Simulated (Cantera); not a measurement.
Cantera run, input and output.

```python
import numpy as np
import cantera as ct

gas = ct.Solution("gri30.yaml")
gas.TPX = 1375, 72000, {'CH4': 1, 'CO': 0.084, 'O2': 1.6, 'N2': 18.7, 'H2O': 3.4}
reactor = ct.IdealGasReactor(gas, energy="on", clone=False)
net = ct.ReactorNet([reactor])
net.rtol, net.atol = 1e-08, 1e-16
show = ['CH4', 'CO', 'O2', 'H2O2', 'CH2CO', 'OH']
times = np.geomspace(3e-06, 6, 15)

steps = ct.SolutionArray(gas, extra=["t"])
rows = []
print(f"{'t/s':>10s}{'T/K':>9s}{'P/Pa':>11s}" + "".join(f"{s:>11s}" for s in show))
for t in times:
    while net.time < t:
        t_next = net.step()
        steps.append(gas.state, t=t_next)
    rows.append([np.interp(t, steps.t, y) for y in (steps.T, steps.P, *steps(*show).X.T)])
    print(f"{t:10.3e}{rows[-1][0]:9.1f}{rows[-1][1]:11.4g}" + "".join(f"{x:11.3e}" for x in rows[-1][2:]))
rate = np.gradient(steps.T, steps.t)
print("integrator steps:", len(steps.t))
if steps.T.max() > steps.T[0] + 200:
    print(f"time of steepest temperature rise: {steps.t[rate.argmax()]:.4e} s")
gas.TPX = 1375, 72000, {'CH4': 1, 'CO': 0.084, 'O2': 1.6, 'N2': 18.7, 'H2O': 3.4}
gas.equilibrate("UV")
print(f"equilibrium (UV): T = {gas.T:.1f} K  " + "  ".join(f"{s} {gas[s].X[0]:.3e}" for s in show))
```

Output:

```
       t/s      T/K       P/Pa        CH4         CO         O2       H2O2      CH2CO         OH
 3.000e-06   1375.0    7.2e+04  4.035e-02  3.389e-03  6.456e-02  9.067e-12  2.657e-16  5.197e-10
 8.457e-06   1375.0    7.2e+04  4.035e-02  3.389e-03  6.456e-02  6.563e-11  2.446e-15  9.318e-10
 2.384e-05   1375.0    7.2e+04  4.035e-02  3.389e-03  6.456e-02  4.061e-10  2.198e-14  1.299e-09
 6.720e-05   1375.0    7.2e+04  4.035e-02  3.389e-03  6.456e-02  1.822e-09  1.907e-13  2.373e-09
 1.894e-04   1375.0    7.2e+04  4.035e-02  3.389e-03  6.456e-02  5.346e-09  1.722e-12  5.753e-09
 5.339e-04   1375.0    7.2e+04  4.034e-02  3.389e-03  6.456e-02  9.893e-09  1.744e-11  1.709e-08
 1.505e-03   1375.0    7.2e+04  4.033e-02  3.389e-03  6.455e-02  1.012e-08  2.263e-10  5.376e-08
 4.243e-03   1375.5  7.203e+04  4.022e-02  3.391e-03  6.449e-02  1.683e-08  7.868e-09  1.168e-07
 1.196e-02   1379.2  7.223e+04  3.950e-02  3.505e-03  6.407e-02  6.259e-08  5.691e-07  2.738e-07
 3.371e-02   2142.0  1.141e+05  1.166e-14  1.499e-02  7.360e-05  5.942e-09  7.737e-18  7.919e-04
 9.503e-02   2144.0  1.142e+05  1.454e-14  1.498e-02  5.099e-05  4.278e-09  7.645e-18  6.647e-04
 2.679e-01   2143.5  1.141e+05  1.468e-14  1.500e-02  5.051e-05  4.251e-09  7.700e-18  6.618e-04
 7.551e-01   2143.0  1.141e+05  1.485e-14  1.501e-02  4.996e-05  4.220e-09  7.771e-18  6.584e-04
 2.129e+00   2142.9  1.141e+05  1.488e-14  1.502e-02  4.985e-05  4.215e-09  7.785e-18  6.578e-04
 6.000e+00   2142.9  1.141e+05  1.488e-14  1.502e-02  4.985e-05  4.215e-09  7.785e-18  6.578e-04
integrator steps: 2305
time of steepest temperature rise: 2.7795e-02 s
equilibrium (UV): T = 2142.9 K  CH4 1.740e-14  CO 1.502e-02  O2 4.985e-05  H2O2 4.215e-09  CH2CO 8.829e-18  OH 6.578e-04
```

Computed with Cantera and GRI-Mech 3.0 (53 species, 325 reactions).
